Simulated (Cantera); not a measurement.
Premixed flame

A freely propagating, adiabatic, planar premixed flame of C2H6 : O2 : N2 = 1 : 2.92 : 12.3 (molar parts), equivalence ratio 1.2, unburnt at 473 K and 728 Torr; mixture-averaged transport, grid criteria slope 0.08 and curve 0.16, no radiation.

Cantera simulation using GRI-Mech 3.0 (53 species, 325 reactions); the numbers are that mechanism's predictions, not measurements. Burning velocities carry a grid error of a few per cent, more on coarse grids.

```csv
z (mm),T (K),u (m/s),x C2H6,x O2,x C2H4,x CH2CO,x CH3,x O
-1.10,473,0.739,0.0616,0.180,3.49e-7,<1e-8,<1e-8,<1e-8
-0.735,475,0.744,0.0614,0.179,5.02e-6,1.15e-7,<1e-8,<1e-8
-0.551,486,0.763,0.0610,0.178,3.98e-5,1.17e-6,<1e-8,<1e-8
-0.368,559,0.887,0.0590,0.171,0.000447,1.82e-5,3.68e-7,<1e-8
-0.184,980,1.60,0.0412,0.132,0.00414,0.000294,0.000266,1.35e-6
-0.0919,1385,2.32,0.0177,0.0907,0.00659,0.000786,0.00230,3.58e-5
0,1754,2.99,0.00126,0.0462,0.00301,0.000730,0.00265,0.000442
0.0919,1919,3.27,5.69e-6,0.0201,0.000188,0.000122,0.000368,0.00143
0.184,1964,3.34,<1e-8,0.0102,3.93e-6,7.09e-6,2.72e-5,0.00197
0.368,1998,3.38,<1e-8,0.00552,<1e-8,1.70e-8,1.16e-7,0.00191
0.735,2036,3.43,<1e-8,0.00393,<1e-8,<1e-8,<1e-8,0.00150
1.47,2081,3.50,<1e-8,0.00273,<1e-8,<1e-8,<1e-8,0.00100
2.94,2126,3.56,<1e-8,0.00158,<1e-8,<1e-8,<1e-8,0.000549
```
x: mole fraction of selected species; z is measured from the peak of heat release.

- laminar burning velocity = 73.7 cm/s
- thermal thickness = 0.368 mm
- peak x(C2H4) = 0.00660
- peak x(CH2CO) = 0.000934
- peak x(CH3) = 0.00345
- peak x(O) = 0.00203
